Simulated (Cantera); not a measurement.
Cantera run:

```python
import numpy as np
import cantera as ct

gas_names = """
    O2 F2
""".split()
cond_names = """
    Mg(L) MgF2(L) MgO(s)
""".split()


def load(file, names, dense=False):
    # The tables refer to 1 bar. Condensed volumes are neglected.
    table = {s.name: s for s in ct.Species.list_from_file(file)}
    out = []
    for n in names:
        d = dict(table[n].input_data)
        d["thermo"] = dict(d["thermo"], **{"reference-pressure": 1e5})
        if dense:
            d["equation-of-state"] = {"model": "constant-volume", "density": "1e6 g/cm^3"}
        out.append(ct.Species.from_dict(d))
    return out


species = {s.name: s for s in load("nasa_gas.yaml", gas_names) + load("nasa_condensed.yaml", cond_names)}
T = 1625
g = {n: (s.thermo.h(T) - T * s.thermo.s(T)) / (ct.gas_constant * T * np.log(10)) for n, s in species.items()}
valid = cond_names  # the entries whose range holds T


def stable(la, lb):
    # potentials (over RT ln 10) of the two non-metals from log10 p(O2) and log10 p(F2) in bar
    mu = {}
    mu["O"] = (g["O2"] + la) / 2
    mu["F"] = (g["F2"] + lb) / 2
    cost = {}
    for n in valid:
        c = species[n].composition
        cost[n] = (g[n] - sum(c.get(e, 0) * m for e, m in mu.items())) / c["Mg"]
    return min(cost, key=cost.get)


results = []
for lb in [0, -1.8, -3.5, -5.2, -7, -8.8, -10.5, -12.2, -14, -15.8, -17.5, -19.2, -21]:
    row = [stable(la, lb) for la in [-25, -23.8, -22.6, -21.4, -20.2, -19, -17.9, -16.7, -15.5, -14.3, -13.1, -11.9, -10.7, -9.5, -8.3, -7.1, -6, -4.8, -3.6, -2.4, -1.2, 0]]
    results.append(row)
    print(f"{lb:6.1f}  " + " ".join(f"{valid.index(n):x}" for n in row))
print("key: " + ", ".join(f"{i:x} {n}" for i, n in enumerate(valid)))
```

Output:

```
   0.0  1 1 1 1 1 1 1 1 1 1 1 1 1 1 1 1 1 1 1 1 1 1
  -1.8  1 1 1 1 1 1 1 1 1 1 1 1 1 1 1 1 1 1 1 1 1 1
  -3.5  1 1 1 1 1 1 1 1 1 1 1 1 1 1 1 1 1 1 1 1 1 1
  -5.2  1 1 1 1 1 1 1 1 1 1 1 1 1 1 1 1 1 1 1 1 1 1
  -7.0  1 1 1 1 1 1 1 1 1 1 1 1 1 1 1 1 1 1 1 1 1 1
  -8.8  1 1 1 1 1 1 1 1 1 1 1 1 1 1 1 1 1 1 1 1 1 1
 -10.5  1 1 1 1 1 1 1 1 1 1 1 1 1 1 1 1 1 1 1 1 1 1
 -12.2  1 1 1 1 1 1 1 1 1 1 1 1 1 1 1 1 1 1 1 1 1 1
 -14.0  1 1 1 1 1 1 1 1 1 1 1 1 1 1 1 1 1 1 1 1 1 2
 -15.8  1 1 1 1 1 1 1 1 1 1 1 1 1 1 1 1 1 1 2 2 2 2
 -17.5  1 1 1 1 1 1 1 1 1 1 1 1 1 1 1 2 2 2 2 2 2 2
 -19.2  1 1 1 1 1 1 1 1 1 1 1 1 2 2 2 2 2 2 2 2 2 2
 -21.0  1 1 1 1 1 1 1 1 1 2 2 2 2 2 2 2 2 2 2 2 2 2
key: 0 Mg(L), 1 MgF2(L), 2 MgO(s)
```

Standard-state values (1 bar) from the NASA 1993 polynomials, evaluated with Cantera. Not in the tables: oxide halides.
